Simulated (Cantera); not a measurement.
Source: NASA polynomial tables (part measured, part estimated), evaluated in Cantera. Values are per mole of reaction as written; species without (g) are pure solids or liquids, kept so even where they would boil at 1 bar.

3 H2(g) + 3 Sr + 4 NO2(g) ⇌ 3 Sr(OH)2 + 2 N2O(g)

| T (K) | ΔH° (kJ) | ΔS° (J/K) | ΔG° (kJ) | log10 K | condensed phases |
|---|---|---|---|---|---|
| 300 | -2880.3 | -786.6 | -2644.3 | 460.41 | Sr(s), Sr(OH)2(s) |
| 598 | -2870.5 | -767.5 | -2411.5 | 210.64 | Sr(s), Sr(OH)2(s) |
| 748 | -2854.8 | -744.3 | -2298.1 | 160.48 | Sr(s), Sr(OH)2(s) |
| 898 | -2767.1 | -633.9 | -2197.8 | 127.84 | Sr(s), Sr(OH)2(l) |
| 1048 | -2762.6 | -627.6 | -2104.8 | 104.91 | Sr(l), Sr(OH)2(l) |
| 1198 | -2737.6 | -605.3 | -2012.4 | 87.74 | Sr(l), Sr(OH)2(l) |
| 1348 | … | … | … | … | Sr(l), Sr(OH)2(l) |
| 1498 | -2689.0 | -569.1 | -1836.5 | 64.04 | Sr(l), Sr(OH)2(l) |
| 1648 | -2665.5 | -554.1 | -1752.3 | 55.54 | Sr(l), Sr(OH)2(l) |
| 1798 | -2642.4 | -540.7 | -1670.2 | 48.52 | Sr(l), Sr(OH)2(l) |
| 1948 | -2619.7 | -528.6 | -1590.0 | 42.63 | Sr(l), Sr(OH)2(l) |
| 2098 | … | … | … | … | Sr(l), Sr(OH)2(l) |

Task: Fill in the missing entries.

Result: 
- 1348, ΔH° (kJ): -2713.1
- 1348, ΔS° (J/K): -586.0
- 1348, ΔG° (kJ): -1923.1
- 1348, log10 K: 74.52
- 2098, ΔH° (kJ): -2597.4
- 2098, ΔS° (J/K): -517.6
- 2098, ΔG° (kJ): -1511.5
- 2098, log10 K: 37.63
